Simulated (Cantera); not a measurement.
An adiabatic, constant-pressure homogeneous reactor starts with C2H4 : O2 : N2 = 1 : 1.36 : 5.13 (molar parts), equivalence ratio 2.2, at 1400 K and 10.0 bar.

Detailed kinetics in Cantera: GRI-Mech 3.0 (53 species, 325 reactions). GRI-Mech 3.0 was tuned for natural gas; its chemistry of ethylene as a main component is partial and can be far from experiment.

One state of this run: T (K) = 2678; x C2H4 = <1e-12; x O2 = 3.32e-6; x NO2 = 9.72e-10; x NO = 0.000104; x CH4 = 1.77e-9; x CO2 = 0.0132; x CO = 0.205. x: mole fraction; the columns are a selection and need not sum to one.

### Question
Which value of t (s) does it belong to?
(A) 0.200
(B) 1.91e-5
(C) 6.00e-6
(D) 0.000614

### Answer
A, 0.200
